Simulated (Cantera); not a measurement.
Input (Python, Cantera):

```python
import numpy as np
import cantera as ct

gas = ct.Solution("gri30.yaml")
gas.TPX = 1100, 290000, {'C2H4': 1, 'O2': 3.95, 'N2': 14.8}
reactor = ct.IdealGasReactor(gas, energy="on", clone=False)
net = ct.ReactorNet([reactor])
net.rtol, net.atol = 1e-08, 1e-16
show = ['C2H4', 'O2', 'C2H', 'HCO', 'CH2CO']
times = np.geomspace(9e-06, 1, 15)

steps = ct.SolutionArray(gas, extra=["t"])
rows = []
print(f"{'t/s':>10s}{'T/K':>9s}{'P/Pa':>11s}" + "".join(f"{s:>11s}" for s in show))
for t in times:
    while net.time < t:
        t_next = net.step()
        steps.append(gas.state, t=t_next)
    rows.append([np.interp(t, steps.t, y) for y in (steps.T, steps.P, *steps(*show).X.T)])
    print(f"{t:10.3e}{rows[-1][0]:9.1f}{rows[-1][1]:11.4g}" + "".join(f"{x:11.3e}" for x in rows[-1][2:]))
rate = np.gradient(steps.T, steps.t)
print("integrator steps:", len(steps.t))
if steps.T.max() > steps.T[0] + 200:
    print(f"time of steepest temperature rise: {steps.t[rate.argmax()]:.4e} s")
gas.TPX = 1100, 290000, {'C2H4': 1, 'O2': 3.95, 'N2': 14.8}
gas.equilibrate("UV")
print(f"equilibrium (UV): T = {gas.T:.1f} K  " + "  ".join(f"{s} {gas[s].X[0]:.3e}" for s in show))
```

It prints:

```
       t/s      T/K       P/Pa       C2H4         O2        C2H        HCO      CH2CO
 9.000e-06   1100.0    2.9e+05  5.063e-02  2.000e-01  2.489e-26  2.439e-16  5.211e-14
 2.064e-05   1100.0    2.9e+05  5.063e-02  2.000e-01  6.611e-26  2.772e-16  1.581e-13
 4.732e-05   1100.0    2.9e+05  5.063e-02  2.000e-01  1.822e-25  3.305e-16  4.409e-13
 1.085e-04   1100.0    2.9e+05  5.063e-02  2.000e-01  5.789e-25  4.532e-16  1.279e-12
 2.488e-04   1100.0    2.9e+05  5.063e-02  2.000e-01  2.200e-24  7.395e-16  4.225e-12
 5.706e-04   1100.0    2.9e+05  5.063e-02  2.000e-01  1.003e-23  1.458e-15  1.654e-11
 1.308e-03   1100.0    2.9e+05  5.063e-02  2.000e-01  6.201e-23  3.889e-15  8.248e-11
 3.000e-03   1100.0    2.9e+05  5.063e-02  2.000e-01  8.985e-22  2.431e-14  7.493e-10
 6.879e-03   1100.0    2.9e+05  5.063e-02  2.000e-01  1.608e-19  1.806e-12  5.351e-08
 1.577e-02   2831.7  7.621e+05  5.908e-24  4.612e-02  6.521e-20  3.177e-08  2.200e-17
 3.617e-02   2831.7  7.621e+05  5.908e-24  4.612e-02  6.521e-20  3.177e-08  2.200e-17
 8.294e-02   2831.7  7.621e+05  5.908e-24  4.612e-02  6.521e-20  3.177e-08  2.200e-17
 1.902e-01   2831.7  7.621e+05  5.908e-24  4.612e-02  6.521e-20  3.177e-08  2.200e-17
 4.361e-01   2831.7  7.621e+05  5.908e-24  4.612e-02  6.521e-20  3.177e-08  2.200e-17
 1.000e+00   2831.7  7.621e+05  5.908e-24  4.612e-02  6.521e-20  3.177e-08  2.200e-17
integrator steps: 1926
time of steepest temperature rise: 9.4226e-03 s
equilibrium (UV): T = 2831.7 K  C2H4 6.820e-24  O2 4.612e-02  C2H 6.967e-20  HCO 3.177e-08  CH2CO 2.545e-17
```

Cantera simulation using GRI-Mech 3.0 (53 species, 325 reactions); the numbers are that mechanism's predictions, not measurements. GRI-Mech 3.0 was tuned for natural gas; its chemistry of ethylene as a main component is partial and can be far from experiment.
